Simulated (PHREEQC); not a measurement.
PHREEQC input (ion-association model, phreeqc.dat):

```
SOLUTION 1
  temp 23
  units mol/kgw
  pH 7 charge
  S(6) 0.0075
  Mg 0.0075
  Cl 0.19
  Ca 0.095
  Si 0.00029
END
```

Output:

```
Initial solution 1.

-----------------------------Solution composition------------------------------

	Elements           Molality       Moles

	Ca                9.500e-02   9.500e-02
	Cl                1.900e-01   1.900e-01
	Mg                7.500e-03   7.500e-03
	S(6)              7.500e-03   7.500e-03
	Si                2.900e-04   2.900e-04

----------------------------Description of solution----------------------------

                                       pH  =   6.600      Charge balance
                                       pe  =   4.000
    Specific Conductance (µS/cm,  23°C)  = 17164
                        Density (g/cm³)  =   1.00707
                               Volume (L)  =   1.00437
                        Activity of water  =   0.995
                 Ionic strength (mol/kgw)  =   2.986e-01
                       Mass of water (kg)  =   1.000e+00
                 Total alkalinity (eq/kg)  =  -2.540e-17
                       Temperature (°C)  =  23.00
                  Electrical balance (eq)  =   4.857e-17
 Percent error, 100*(Cat-|An|)/(Cat+|An|)  =   0.00
                               Iterations  =   6
                                  Total H  = 1.110136e+02
                                  Total O  = 5.553738e+01

----------------------------Distribution of species----------------------------

                                               Log       Log       Log    mole V
   Species          Molality    Activity  Molality  Activity     Gamma  cm³/mol

   H+              3.211e-07   2.514e-07    -6.493    -6.600    -0.106      0.00
   OH-             5.087e-08   3.434e-08    -7.294    -7.464    -0.171     -3.39
   H2O             5.551e+01   9.950e-01     1.744    -0.002     0.000     18.06
Ca            9.500e-02
   Ca+2            9.129e-02   2.654e-02    -1.040    -1.576    -0.536    -17.10
   CaSO4           3.713e-03   3.977e-03    -2.430    -2.400     0.030      7.42
   CaOH+           2.374e-08   1.743e-08    -7.625    -7.759    -0.134     (0)
   CaHSO4+         8.699e-09   6.389e-09    -8.061    -8.195    -0.134     (0)
Cl            1.900e-01
   Cl-             1.900e-01   1.305e-01    -0.721    -0.884    -0.163     18.48
H(0)          8.522e-25
   H2              4.261e-25   4.564e-25   -24.371   -24.341     0.030     28.61
Mg            7.500e-03
   Mg+2            7.100e-03   2.247e-03    -2.149    -2.648    -0.500    -20.72
   MgSO4           3.995e-04   4.279e-04    -3.398    -3.369     0.030      5.76
   MgOH+           3.618e-08   2.693e-08    -7.442    -7.570    -0.128     (0)
O(0)          0.000e+00
   O2              0.000e+00   0.000e+00   -44.383   -44.353     0.030     30.24
S(6)          7.500e-03
   CaSO4           3.713e-03   3.977e-03    -2.430    -2.400     0.030      7.42
   SO4-2           3.388e-03   8.555e-04    -2.470    -3.068    -0.598     16.16
   MgSO4           3.995e-04   4.279e-04    -3.398    -3.369     0.030      5.76
   HSO4-           2.726e-08   2.002e-08    -7.564    -7.698    -0.134     40.59
   CaHSO4+         8.699e-09   6.389e-09    -8.061    -8.195    -0.134     (0)
Si            2.900e-04
   H4SiO4          2.898e-04   3.104e-04    -3.538    -3.508     0.030     52.25
   H3SiO4-         2.462e-07   1.697e-07    -6.609    -6.770    -0.162     28.40
   H2SiO4-2        1.476e-13   4.024e-14   -12.831   -13.395    -0.564     (0)

------------------------------Saturation indices-------------------------------

  Phase               SI** log IAP   log K(296 K,   1 atm)

  Chalcedony        0.07     -3.50   -3.57  SiO2
  Chrysotile       -7.82     24.63   32.45  Mg3Si2O5(OH)4
  Gypsum           -0.07     -4.65   -4.58  CaSO4:2H2O
  H2(g)           -21.24    -24.34   -3.10  H2
  H2O(g)           -1.56     -0.00    1.55  H2O
  O2(g)           -41.48    -44.35   -2.88  O2
  Quartz            0.51     -3.50   -4.01  SiO2
  Sepiolite        -5.23     10.58   15.81  Mg2Si3O7.5OH:3H2O
  Sepiolite(d)     -8.08     10.58   18.66  Mg2Si3O7.5OH:3H2O
  SiO2(a)          -0.78     -3.50   -2.73  SiO2
  Talc             -4.00     17.63   21.63  Mg3Si4O10(OH)2

**For a gas, SI = log10(fugacity). Fugacity = pressure * phi / 1 atm.
  For ideal gases, phi = 1.
```

This is a speciation only: nothing precipitates in the calculation. Saturation is exceeded, for instance for Quartz (slow to form), Chalcedony (slow to form); the values hold only as long as no solid forms. Species that the database lacks are ignored. Rows of some solids may be left out of the saturation table. The pe isn't typed and stays at its default of 4, so the indices of metals, sulfur and redox gases mean little.
